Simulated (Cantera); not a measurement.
A Cantera script and what it prints.

```python
import numpy as np
import cantera as ct

gas_names = """
    O NO2 CrO3 NH3 H2O O2
""".split()
cond_names = """
    CrN(s) Cr2N(s)
""".split()


def load(file, names, dense=False):
    # The tables refer to 1 bar. Condensed volumes are neglected.
    table = {s.name: s for s in ct.Species.list_from_file(file)}
    out = []
    for n in names:
        d = dict(table[n].input_data)
        d["thermo"] = dict(d["thermo"], **{"reference-pressure": 1e5})
        if dense:
            d["equation-of-state"] = {"model": "constant-volume", "density": "1e6 g/cm^3"}
        out.append(ct.Species.from_dict(d))
    return out


species = {s.name: s for s in load("nasa_gas.yaml", gas_names) + load("nasa_condensed.yaml", cond_names)}
# Each term lists the table entries of one substance; the one whose range holds T is used.
reactions = {
    '2 CrN + 2 O(g) = NO2(g) + Cr2N':
        [(-2, ['CrN(s)']), (-2, ['O']), (1, ['NO2']), (1, ['Cr2N(s)'])],
    '8 CrO3(g) + 4 NH3(g) = 6 H2O(g) + 4 Cr2N + 9 O2(g)':
        [(-8, ['CrO3']), (-4, ['NH3']), (6, ['H2O']), (4, ['Cr2N(s)']), (9, ['O2'])],
}


def pick(names, T):
    return next(species[n] for n in names if species[n].thermo.min_temp <= T <= species[n].thermo.max_temp)


results = []
for label, terms in reactions.items():
    print(label)
    print("     T/K   dH/kJ  dS/(J/K)   dG/kJ   log10 K")
    for T in [423, 448, 473, 498, 523, 548]:
        used = [(nu, pick(names, T)) for nu, names in terms]
        dH = sum(nu * s.thermo.h(T) for nu, s in used) / 1e6
        dS = sum(nu * s.thermo.s(T) for nu, s in used) / 1e3
        dG = dH - T * dS / 1e3
        logK = -dG * 1e6 / (ct.gas_constant * T * np.log(10))
        results.append((label, T, dH, dS, dG, logK, [s.name for _, s in used]))
        print(f"{T:8g} {dH:8.1f} {dS:8.1f} {dG:8.1f} {logK:8.2f}")
```

It prints:

```
2 CrN + 2 O(g) = NO2(g) + Cr2N
     T/K   dH/kJ  dS/(J/K)   dG/kJ   log10 K
     423   -359.3   -103.3   -315.6    38.97
     448   -359.9   -104.7   -313.0    36.49
     473   -360.5   -106.0   -310.3    34.27
     498   -361.0   -107.1   -307.7    32.27
     523   -361.5   -108.1   -305.0    30.46
     548   -362.0   -109.0   -302.3    28.81
8 CrO3(g) + 4 NH3(g) = 6 H2O(g) + 4 Cr2N + 9 O2(g)
     T/K   dH/kJ  dS/(J/K)   dG/kJ   log10 K
     423    588.3    379.7    427.7   -52.82
     448    590.7    385.1    418.1   -48.75
     473    592.9    389.9    408.5   -45.11
     498    594.9    394.1    398.7   -41.81
     523    596.8    397.9    388.8   -38.83
     548    598.6    401.2    378.8   -36.10
```

Standard-state values (1 bar) from the NASA 1993 polynomials, evaluated with Cantera. Condensed species are held in their standard states even where they would react or evaporate.
